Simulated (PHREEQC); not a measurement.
PHREEQC input (Pitzer model, pitzer.dat):

```
SOLUTION 1
  temp 25
  units mmol/kgw
  pH 2.8
  Na 103
  K 2.88
  Ca 2.9
  Mg 0.964
  Cl 24.6 charge
  S(6) 34.5
END
```

Output (species under 1e-12 mol/kgw left out):

```
Initial solution 1.

-----------------------------Solution composition------------------------------

	Elements           Molality       Moles

	Ca                2.900e-03   2.900e-03
	Cl                4.856e-02   4.856e-02  Charge balance
	K                 2.880e-03   2.880e-03
	Mg                9.640e-04   9.640e-04
	Na                1.030e-01   1.030e-01
	S(6)              3.450e-02   3.450e-02

----------------------------Description of solution----------------------------

                                       pH  =   2.800
                                       pe  =   4.000
    Specific Conductance (µS/cm,  25°C)  = 11719
                        Density (g/cm³)  =   1.00333
                               Volume (L)  =   1.00432
                        Activity of water  =   0.997
                 Ionic strength (mol/kgw)  =   1.524e-01
                       Mass of water (kg)  =   1.000e+00
                 Total alkalinity (eq/kg)  =  -3.949e-03
                       Temperature (°C)  =  25.00
                  Electrical balance (eq)  =  -6.206e-12
 Percent error, 100*(Cat-|An|)/(Cat+|An|)  =  -0.00
                               Iterations  =  12
                         Gamma iterations  =   3
                      Osmotic coefficient  =   0.86624
                         Density of water  =   0.99704
                                  Total H  = 1.110164e+02
                                  Total O  = 5.564422e+01

----------------------------Distribution of species----------------------------

                                                    MacInnes  MacInnes
                                MacInnes       Log       Log       Log    mole V
   Species          Molality    Activity  Molality  Activity     Gamma  cm³/mol

   H+              2.179e-03   1.585e-03    -2.662    -2.800    -0.138      0.00
   OH-             8.841e-12   6.367e-12   -11.054   -11.196    -0.143     -3.60
   H2O             5.551e+01   9.970e-01     1.744    -0.001     0.000     18.07
Ca            2.900e-03
   Ca+2            2.900e-03   6.219e-04    -2.538    -3.206    -0.669    -17.30
Cl            4.856e-02
   Cl-             4.856e-02   3.579e-02    -1.314    -1.446    -0.132     18.41
K             2.880e-03
   K+              2.880e-03   2.096e-03    -2.541    -2.679    -0.138      9.30
Mg            9.640e-04
   Mg+2            9.640e-04   2.444e-04    -3.016    -3.612    -0.596    -21.01
Na            1.030e-01
   Na+             1.030e-01   7.629e-02    -0.987    -1.118    -0.130     -1.00
S(6)          3.450e-02
   SO4-2           3.273e-02   8.727e-03    -1.485    -2.059    -0.574     16.21
   HSO4-           1.769e-03   1.318e-03    -2.752    -2.880    -0.128     40.60

------------------------------Saturation indices-------------------------------

  Phase               SI** log IAP   log K(298 K,   1 atm)

  Arcanite         -5.54     -7.42   -1.88  K2SO4
  Bischofite      -11.10     -6.51    4.59  MgCl2:6H2O
  Brucite         -15.12    -26.00  -10.88  Mg(OH)2
  Carnallite      -15.06    -10.64    4.42  KMgCl3:6H2O
  Epsomite         -3.83     -5.68   -1.85  MgSO4:7H2O
  Glaserite        -9.47    -13.27   -3.80  NaK3(SO4)2
  Glauberite       -4.21     -9.56   -5.35  Na2Ca(SO4)2
  Goergeyite       -4.38    -33.74  -29.37  K2Ca5(SO4)6H2O
  Gypsum           -0.67     -5.27   -4.60  CaSO4:2H2O
  H2O(g)           -1.50     -0.00    1.50  H2O
  Halite           -4.15     -2.56    1.58  NaCl
  Hexahydrite      -4.11     -5.68   -1.57  MgSO4:6H2O
  Kainite          -9.61     -9.80   -0.19  KMgClSO4:3H2O
  Kieserite        -5.40     -5.67   -0.27  MgSO4:H2O
  Leonhardite      -4.79     -5.68   -0.89  MgSO4:4H2O
  Leonite          -9.11    -13.09   -3.98  K2Mg(SO4)2:4H2O
  MgCl2_2H2O      -21.06     -6.51   14.56  MgCl2:2H2O
  MgCl2_4H2O      -13.49     -6.51    6.98  MgCl2:4H2O
  Mirabilite       -3.07     -4.31   -1.24  Na2SO4:10H2O
  Misenite        -41.84    -52.64  -10.81  K8H6(SO4)7
  Pentahydrite     -4.39     -5.68   -1.28  MgSO4:5H2O
  Polyhalite       -9.88    -23.62  -13.74  K2MgCa2(SO4)4:2H2O
  Portlandite     -20.41    -25.60   -5.19  Ca(OH)2
  Schoenite        -8.77    -13.10   -4.33  K2Mg(SO4)2:6H2O
  Sylvite          -5.03     -4.12    0.90  KCl
  Syngenite        -6.25    -12.68   -6.43  K2Ca(SO4)2:H2O
  Thenardite       -3.99     -4.29   -0.30  Na2SO4

**For a gas, SI = log10(fugacity). Fugacity = pressure * phi / 1 atm.
  For ideal gases, phi = 1.
```

No solid was allowed to form. Rows of some solids may be left out of the saturation table. The pe isn't typed and stays at its default of 4, so the indices of metals, sulfur and redox gases mean little.
